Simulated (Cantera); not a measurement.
Charge: 1 mol TiN, 1.9 mol O2, held at 1700 °C and 0.00280 bar.

Method: chemical equilibrium by Gibbs-energy minimisation in Cantera with the NASA 1993 tables (ideal gas, pure condensed phases). Candidate condensed phases: Ti, TiN, TiO, TiO2, Ti2O3, Ti3O5, Ti4O7; 12 gas species. The numbers say what is thermodynamically allowed, not how fast it happens.

Base state: O2 0.632, N2 0.352, NO 0.00823, O 0.00815, TiO2 4.68e-5 (mole fractions); condensed: TiO2(rutile).

What changes in the equilibrium state with this change: 0.0021 mol Cl2 added?


```
species             before    after
-----------------  -------  -------
O2                   0.632    0.630
N2                   0.352    0.351
NO                 0.00823  0.00821
Cl                       0  0.00298
TiO2               4.68e-5  4.68e-5
O                  0.00815  0.00814
TiO2(rutile), mol    1.000    1.000
```
Further candidate phases: TiCl2, TiCl3, TiCl4.
